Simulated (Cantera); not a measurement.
Cantera with NASA thermochemical tables; ideal gases at 1 bar, condensed phases pure. Values are per mole of reaction as written; species without (g) are pure solids or liquids, kept so even where they would boil at 1 bar.

Task: Between 450 and 850 K, where is each reaction favourable under standard conditions?
- 3 Ni + 2 S → Ni3S2
- CS2(g) + 2 Ni → 2 NiS + C

Result: 
- 3 Ni + 2 S → Ni3S2: ΔG° is -206 kJ at 450 K and -188 kJ at 850 K; it stays negative (K > 1). ΔH° is -175 kJ and ΔS° 15 J/K at 850 K.
- CS2(g) + 2 Ni → 2 NiS + C: ΔG° is -209 kJ at 450 K and -140 kJ at 850 K; it stays negative (K > 1). ΔH° is -276 kJ and ΔS° -159 J/K at 850 K.
